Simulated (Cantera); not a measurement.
Feed: 1 mol toluene, 0.18 mol O₂, 9.6 mol N₂, at 1375 K and 0.133 bar.

Equilibrium computed with Cantera from the NASA thermochemical tables; the gas is ideal and each condensed phase is pure. Candidate condensed phases: C, C₆H₆, C₇H₈, C₈H₁₈, H₂O; 136 gas species. The numbers say what is thermodynamically allowed, not how fast it happens.

Base state: N₂ 0.688, H₂ 0.286, CO 0.0258, HCN 0.000179, CH₄ 5.44e-5 (mole fractions); condensed: C(graphite).

**Question.** What changes in the equilibrium state with this change: toluene replaced by acetone?

**Answer.** 
```tsv
species	before	after
N₂	0.688	0.688
H₂	0.286	0.215
CO	0.0258	0.0974
HCN	0.000179	0.000155
H₂O	4.53e-6	1.28e-5
CH₄	5.44e-5	3.06e-5
C(graphite), mol	6.64	1.64
```
The feed counts by its element totals alone.
